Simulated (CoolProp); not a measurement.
A single-stage vapour-compression cycle with the fluid: evaporating at 252.15 K (dew point), condensing at 287.15 K (bubble point), superheat 10 K, subcooling 8 K, compressor efficiency 0.85, no pressure losses. The same conditions are run with several fluids, on thermodynamics alone (safety and materials aside).

Model: reference Helmholtz-energy equation of state of each fluid (R123: Younglove 1994; fluoroethane (R161): Wu 2012; ethane: Bücker 2006; R143a: Lemmon and Jacobsen 2000; R1123: Akasaka 2020; 1-butene: Lemmon 2005), in CoolProp.

Q: Rank R123, fluoroethane (R161), ethane, R143a, R1123, 1-butene by cooling COP, highest first.

A: R123 (5.74), 1-butene (5.70), fluoroethane (R161) (5.53), R143a (5.44), R1123 (5.29), ethane (4.73)

```
fluid                pressure ratio  discharge temperature (K)  refrigerating effect (kJ/kg)  volumetric capacity (kJ/m³)
-------------------  --------------  -------------------------  ----------------------------  ---------------------------
R123                           5.25                      308.6                           169                          136
fluoroethane (R161)            3.30                      322.7                           361                         1720
ethane                         2.39                      316.5                           301                         6990
R143a                          3.08                      307.7                           177                         2270
R1123                          2.88                      311.4                           163                         3800
1-butene                       3.82                      308.6                           361                          524
```
